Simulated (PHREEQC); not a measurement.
Part of a PHREEQC output (ion-association model, wateq4f.dat) (species under 1e-09 mol/kgw left out):

```
Initial solution 1.

-----------------------------Solution composition------------------------------

	Elements           Molality       Moles

	Cu(2)             1.100e-01   1.100e-01
	Mn(2)             9.400e-05   9.400e-05
	S(6)              1.138e-01   1.138e-01

----------------------------Description of solution----------------------------

                                       pH  =   3.072      Charge balance
                                       pe  =   4.000
                        Activity of water  =   0.997
                 Ionic strength (mol/kgw)  =   2.201e-01
                       Mass of water (kg)  =   1.000e+00
                 Total alkalinity (eq/kg)  =  -7.400e-03
                       Temperature (°C)  =  80.00
                  Electrical balance (eq)  =   5.078e-14
 Percent error, 100*(Cat-|An|)/(Cat+|An|)  =   0.00
                               Iterations  =  11
                                  Total H  = 1.110199e+02
                                  Total O  = 5.596140e+01

----------------------------Distribution of species----------------------------

                                               Log       Log       Log    mole V
   Species          Molality    Activity  Molality  Activity     Gamma  cm³/mol

   H+              1.092e-03   8.471e-04    -2.962    -3.072    -0.110      0.00
   H2O             5.551e+01   9.971e-01     1.744    -0.001     0.000     18.54
Cu(2)         1.100e-01
   Cu+2            5.536e-02   1.564e-02    -1.257    -1.806    -0.549     (0)
   CuSO4           5.463e-02   5.747e-02    -1.263    -1.241     0.022     (0)
   Cu2(OH)2+2      5.646e-06   1.490e-06    -5.248    -5.827    -0.579     (0)
   CuOH+           2.684e-07   1.840e-07    -6.571    -6.735    -0.164     (0)
Mn(2)         9.400e-05
   MnSO4           5.659e-05   5.953e-05    -4.247    -4.225     0.022     (0)
   Mn+2            3.741e-05   1.057e-05    -4.427    -4.976    -0.549     (0)
S(6)          1.138e-01
   CuSO4           5.463e-02   5.747e-02    -1.263    -1.241     0.022     (0)
   SO4-2           5.279e-02   1.306e-02    -1.277    -1.884    -0.606     (0)
   HSO4-           6.319e-03   4.409e-03    -2.199    -2.356    -0.156     (0)
   MnSO4           5.659e-05   5.953e-05    -4.247    -4.225     0.022     (0)

------------------------------Saturation indices-------------------------------

  Phase               SI** log IAP   log K(353 K,   1 atm)

  Antlerite        -3.31      4.98    8.29  Cu3(OH)4SO4
  Birnessite      -28.29     15.31   43.60  MnO2
  Brochantite      -6.02      9.32   15.34  Cu4(OH)6SO4
  Chalcanthite     -1.22     -3.70   -2.48  CuSO4:5H2O
  Cu(OH)2          -2.56      4.34    6.90  Cu(OH)2
  CuOCuSO4         -6.82      0.65    7.47  CuO:CuSO4
  CuSO4            -4.63     -3.69    0.94  CuSO4
  H2(g)           -14.14    -17.49   -3.35  H2
  H2O(g)           -0.31     -0.00    0.31  H2O
  Hausmannite     -31.90     17.64   49.54  Mn3O4
  Langite          -2.95      9.32   12.27  Cu4(OH)6SO4:H2O
  Manganite       -17.10      8.24   25.34  MnOOH
  MnSO4            -7.76     -6.86    0.90  MnSO4
  Nsutite         -27.25     15.31   42.56  MnO2
  O2(g)           -39.30    -42.41   -3.11  O2
  Pyrochroite     -14.03      1.17   15.20  Mn(OH)2
  Pyrolusite      -18.64     15.31   33.95  MnO2
  Tenorite         -1.54      4.34    5.88  CuO

**For a gas, SI = log10(fugacity). Fugacity = pressure * phi / 1 atm.
  For ideal gases, phi = 1.
```

Task: What share of the Mn does its main species hold, and what mean charge does dissolved Mn carry?

Result: MnSO4 holds 60 % of the Mn; over all its species the charge per Mn is 0.80.

Precipitation was switched off in this run. Constants without temperature data keep their 25 °C values here. Rows of some solids may be left out of the saturation table. The pe isn't typed and stays at its default of 4, so the indices of metals, sulfur and redox gases mean little. Solids whose constants lack an enthalpy keep their 25 °C log K in the table.
